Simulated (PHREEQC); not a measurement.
Synthetic water in mg/kgw, 25 °C, pH 8.67, pe 0.8: Na 2710; K 97.4; Ca 405; Mg 339; Cl 4270; S(6) as SO4 2230; Alkalinity as HCO3 1.94; Ba 2.75.

Cl is adjusted to close the charge balance.
Valence states are taken as typed.

The numbers come from PHREEQC with the ion-association model, wateq4f.dat.

Problem. The ionic strength comes out as 0.187 mol/kgw. What activity coefficients do Mg+2, NaSO4-, Ca+2, SO4-2, MgOH+ get?

Solution. Mg+2 0.35, NaSO4- 0.75, Ca+2 0.33, SO4-2 0.30, MgOH+ 0.77.

No solid was allowed to form. Examples of supersaturated solids here: Barite. Others may be too. Complexes and solids missing from the database can't appear.
